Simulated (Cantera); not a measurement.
A closed system holds: 1 mol SiHCl3, 0.099 mol CH4, 24 mol H2.

Cantera equilibrium calculation (NASA polynomials, part measured and part estimated; ideal gas, pure solids and liquids). Candidate condensed phases: C, C6H6, C7H8, C8H18, Si, SiC; 109 gas species. Mutual solubility and eutectic melting of coexisting phases are not modelled. The tables' values for SiCl3 are old estimates. The numbers say what is thermodynamically allowed, not how fast it happens.

Task: What condenses at these points (T in °C, P in Pa): (1150, 10000); (1750, 100000); (1150, 32000); (2050, 1000); (2350, 100000); (1900, 320)?

Result: 
```tsv
T (°C)	P in Pa	condensed phases	Si condensed (%)
1150	10000	Si + SiC	47.9
1750	100000	Si + SiC	54.7
1150	32000	Si + SiC	46.3
2050	1000	gas only	0.0
2350	100000	Si	9.4
1900	320	SiC	3.4
```
